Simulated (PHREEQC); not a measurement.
# Metal-bearing waste water: speciation

Consider water at 25 °C with 0.044 mol/kgw Al2(SO4)3, 0.0089 mol/kgw CaCl2 and 0.000297 mol/kgw Na2SO4. Closed to the air; pH follows from the charge balance.

Model: ion-association model, wateq4f.dat, run in PHREEQC.

### Question
Give the saturation index SI = log(IAP/K) of Gibbsite (Al(OH)3), Al(OH)3(a) (Al(OH)3), Basaluminite (Al4(OH)10SO4), Boehmite (AlOOH), before anything precipitates. Which could form?

### Answer
Gibbsite +0.68; Al(OH)3(a) -2.01; Basaluminite +2.71; Boehmite +0.21. Supersaturated: Gibbsite, Basaluminite, Boehmite. (pH 3.88.)
